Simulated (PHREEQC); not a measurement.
Copper plating or etch bath (model solution)

Make-up at 20 °C: 0.011 mol CuSO4, 0.00063 mol HBF4 and 0.162 mol FeCl3 per kg of water. Closed to the air; pH follows from the charge balance.

Computed with PHREEQC (ion-association model, phreeqc.dat).

Task: Give the saturation index SI = log(IAP/K) of Hematite (Fe2O3), Fe(OH)3(a) (Fe(OH)3), Goethite (FeOOH), before anything precipitates. Which could form?

Result: Hematite +9.85; Fe(OH)3(a) -1.78; Goethite +3.93. Supersaturated: Hematite, Goethite. (pH 1.90.)

Real BF4- forms and hydrolyses slowly; the run takes it at equilibrium. Fluoro complexes past AlF4- and FeF3 are missing from the database.
